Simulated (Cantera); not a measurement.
**Adiabatic ignition**

An adiabatic, constant-volume homogeneous reactor starts with 9.12 % C2H4, 18.2 % O2, 68.6 % N2, 4.10 % CO2, equivalence ratio 1.5, at 1450 K and 46000 Pa.

Computed with Cantera and GRI-Mech 3.0 (53 species, 325 reactions). GRI-Mech 3.0 was tuned for natural gas; its chemistry of ethylene as a main component is partial and can be far from experiment.

```csv
t (s),T (K),P (bar),x C2H4,x O2,x CO2,x HCO,x H2O2,x CH2O,x H2
2.00e-6,1450,0.460,0.0912,0.182,0.0410,5.24e-11,<1e-12,2.14e-10,5.24e-7
4.11e-6,1450,0.460,0.0912,0.182,0.0410,1.33e-10,<1e-12,8.85e-10,1.08e-6
8.46e-6,1450,0.460,0.0912,0.182,0.0410,4.66e-10,<1e-12,4.90e-9,2.23e-6
1.74e-5,1450,0.460,0.0912,0.182,0.0410,3.58e-9,<1e-12,5.10e-8,4.67e-6
3.58e-5,1450,0.460,0.0911,0.182,0.0410,1.85e-7,3.07e-9,2.86e-6,1.58e-5
7.37e-5,2060,0.699,0.0207,0.101,0.0420,0.000321,8.56e-6,0.00175,0.0410
0.000152,2908,1.05,<1e-12,0.00802,0.0523,2.98e-7,1.34e-7,2.25e-9,0.0385
0.000312,2916,1.05,<1e-12,0.00755,0.0523,2.98e-7,1.36e-7,2.35e-9,0.0386
0.000641,2913,1.05,<1e-12,0.00709,0.0519,2.97e-7,1.31e-7,2.40e-9,0.0391
0.00132,2909,1.05,<1e-12,0.00677,0.0516,2.97e-7,1.28e-7,2.42e-9,0.0394
0.00271,2908,1.05,<1e-12,0.00669,0.0515,2.96e-7,1.27e-7,2.43e-9,0.0395
0.00558,2908,1.05,<1e-12,0.00669,0.0515,2.96e-7,1.27e-7,2.43e-9,0.0395
0.0115,2908,1.05,<1e-12,0.00669,0.0515,2.96e-7,1.27e-7,2.43e-9,0.0395
0.0236,2908,1.05,<1e-12,0.00669,0.0515,2.96e-7,1.27e-7,2.43e-9,0.0395
0.0486,2908,1.05,<1e-12,0.00669,0.0515,2.96e-7,1.27e-7,2.43e-9,0.0395
0.100,2908,1.05,<1e-12,0.00669,0.0515,2.96e-7,1.27e-7,2.43e-9,0.0395
```
x: mole fraction; the columns are a selection and need not sum to one.

| Item | Value |
|---|---|
| time of steepest temperature rise | 76.8 µs |
| temperature at 0.100 s | 2908 K |
| equilibrium temperature | 2908 K |
| x(C2H4) at 0.100 s | <1e-12 (gas-phase equilibrium <1e-12) |
| x(O2) at 0.100 s | 0.00669 (gas-phase equilibrium 0.00669) |
| x(CO2) at 0.100 s | 0.0515 (gas-phase equilibrium 0.0515) |
